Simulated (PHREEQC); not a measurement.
Consider water at 25 °C with 0.0013 mol/kgw SrCl2, 0.032 mol/kgw Na2SO4 and 0.0051 mol/kgw KCl. Closed to the air; pH follows from the charge balance.

Equilibrium calculation in PHREEQC: Pitzer model, pitzer.dat.

Q: The ionic strength comes out as 0.105 mol/kgw. What activity coefficients do Na+, K+, SO4-2, Sr+2, Cl- get?

A: Na+ 0.75, K+ 0.74, SO4-2 0.33, Sr+2 0.21, Cl- 0.76. Single-ion values are on the MacInnes scale.

Precipitation was switched off in this run. Saturation is exceeded, for instance for Celestite; the values hold only as long as no solid forms. Complexes and solids missing from the database can't appear.
